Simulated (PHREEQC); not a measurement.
Part of a PHREEQC output (ion-association model, phreeqc.dat) (species under 1e-09 mol/kgw left out):

```
Initial solution 1.

-----------------------------Solution composition------------------------------

	Elements           Molality       Moles

	Cl                8.000e-02   8.000e-02
	F                 9.700e-03   9.700e-03
	Na                9.700e-03   9.700e-03
	S(6)              1.300e-01   1.300e-01
	Zn                1.700e-01   1.700e-01

----------------------------Description of solution----------------------------

                                       pH  =   5.572      Charge balance
                                       pe  =   4.000
    Specific Conductance (µS/cm,  25°C)  = 14430
                        Density (g/cm³)  =   1.02303
                               Volume (L)  =   1.00373
                        Activity of water  =   0.995
                 Ionic strength (mol/kgw)  =   3.619e-01
                       Mass of water (kg)  =   1.000e+00
                 Total alkalinity (eq/kg)  =  -3.544e-13
                       Temperature (°C)  =  25.00
                  Electrical balance (eq)  =   2.509e-09
 Percent error, 100*(Cat-|An|)/(Cat+|An|)  =   0.00
                               Iterations  =   7
                                  Total H  = 1.110125e+02
                                  Total O  = 5.602624e+01

----------------------------Distribution of species----------------------------

                                               Log       Log       Log    mole V
   Species          Molality    Activity  Molality  Activity     Gamma  cm³/mol

   H+              3.454e-06   2.679e-06    -5.462    -5.572    -0.110      0.00
   OH-             5.707e-09   3.759e-09    -8.244    -8.425    -0.181     -3.18
   H2O             5.551e+01   9.948e-01     1.744    -0.002     0.000     18.07
Cl            8.000e-02
   Cl-             7.503e-02   5.043e-02    -1.125    -1.297    -0.173     18.60
   ZnCl+           4.611e-03   3.108e-03    -2.336    -2.508    -0.171    -14.89
   ZnCl2           1.510e-04   1.641e-04    -3.821    -3.785     0.036    102.03
   ZnCl3-          1.378e-05   9.287e-06    -4.861    -5.032    -0.171     14.71
   ZnOHCl          1.306e-05   1.420e-05    -4.884    -4.848     0.036     (0)
   ZnCl4-2         9.726e-07   2.347e-07    -6.012    -6.629    -0.617    148.48
F             9.700e-03
   F-              7.483e-03   4.928e-03    -2.126    -2.307    -0.181     -0.78
   ZnF+            2.181e-03   1.594e-03    -2.661    -2.798    -0.136     (0)
   HF              1.821e-05   1.980e-05    -4.740    -4.703     0.036     12.50
   NaF             1.737e-05   1.888e-05    -4.760    -4.724     0.036      7.26
   HF2-            5.122e-07   3.744e-07    -6.291    -6.427    -0.136     22.60
Na            9.700e-03
   Na+             9.193e-03   6.657e-03    -2.037    -2.177    -0.140     -0.75
   NaSO4-          4.899e-04   3.481e-04    -3.310    -3.458    -0.148     19.05
   NaF             1.737e-05   1.888e-05    -4.760    -4.724     0.036      7.26
S(6)          1.300e-01
   ZnSO4           5.152e-02   5.599e-02    -1.288    -1.252     0.036     21.71
   SO4-2           4.469e-02   1.043e-02    -1.350    -1.982    -0.632     16.66
   Zn(SO4)2-2      1.665e-02   4.749e-03    -1.779    -2.323    -0.545     -8.30
   NaSO4-          4.899e-04   3.481e-04    -3.310    -3.458    -0.148     19.05
   HSO4-           3.718e-06   2.717e-06    -5.430    -5.566    -0.136     40.78
Zn            1.700e-01
   Zn+2            9.485e-02   2.289e-02    -1.023    -1.640    -0.617    -24.30
   ZnSO4           5.152e-02   5.599e-02    -1.288    -1.252     0.036     21.71
   Zn(SO4)2-2      1.665e-02   4.749e-03    -1.779    -2.323    -0.545     -8.30
   ZnCl+           4.611e-03   3.108e-03    -2.336    -2.508    -0.171    -14.89
   ZnF+            2.181e-03   1.594e-03    -2.661    -2.798    -0.136     (0)
   ZnCl2           1.510e-04   1.641e-04    -3.821    -3.785     0.036    102.03
   ZnCl3-          1.378e-05   9.287e-06    -4.861    -5.032    -0.171     14.71
   ZnOHCl          1.306e-05   1.420e-05    -4.884    -4.848     0.036     (0)
   ZnOH+           1.276e-05   9.323e-06    -4.894    -5.030    -0.136     (0)
   ZnCl4-2         9.726e-07   2.347e-07    -6.012    -6.629    -0.617    148.48
   Zn(OH)2         3.657e-08   3.975e-08    -7.437    -7.401     0.036     (0)

------------------------------Saturation indices-------------------------------

  Phase               SI** log IAP   log K(298 K,   1 atm)

  H2(g)           -19.19    -22.29   -3.10  H2
  H2O(g)           -1.51     -0.00    1.50  H2O
  Halite           -5.04     -3.47    1.57  NaCl
  O2(g)           -44.90    -47.80   -2.89  O2
  Zn(OH)2(e)       -2.00      9.50   11.50  Zn(OH)2

**For a gas, SI = log10(fugacity). Fugacity = pressure * phi / 1 atm.
  For ideal gases, phi = 1.
```

Q: What share of the Zn does its main species hold, and what mean charge does dissolved Zn carry?

A: Zn+2 holds 56 % of the Zn; over all its species the charge per Zn is 0.96.

This is a speciation only: nothing precipitates in the calculation. Species that the database lacks are ignored. Rows of some solids may be left out of the saturation table. The pe isn't typed and stays at its default of 4, so the indices of metals, sulfur and redox gases mean little. The printed conductance leaves out ions that have no diffusion coefficient in the database.
